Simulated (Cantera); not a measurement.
Feed: 1 mol Fe, 3.6 mol NH₃, 0.41 mol CO, held at 0.0590 bar.

Method: chemical equilibrium by Gibbs-energy minimisation in Cantera with the NASA 1993 tables (ideal gas, pure condensed phases). Candidate condensed phases: C, C₆H₆, C₇H₈, C₈H₁₈, Fe, Fe(CO)₅, FeO, Fe(OH)₂, Fe(OH)₃, Fe₂O₃, Fe₃O₄, H₂O; 140 gas species. The numbers say what is thermodynamically allowed, not how fast it happens.

Problem. At 1448 K, list the 6 most abundant gas species with their mole fractions, and the condensed phases.

Solution. H₂ 0.710, N₂ 0.237, CO 0.0538, H₂O 4.71e-5, HCN 3.59e-5, H 3.20e-5. Condensed: Fe(γ).
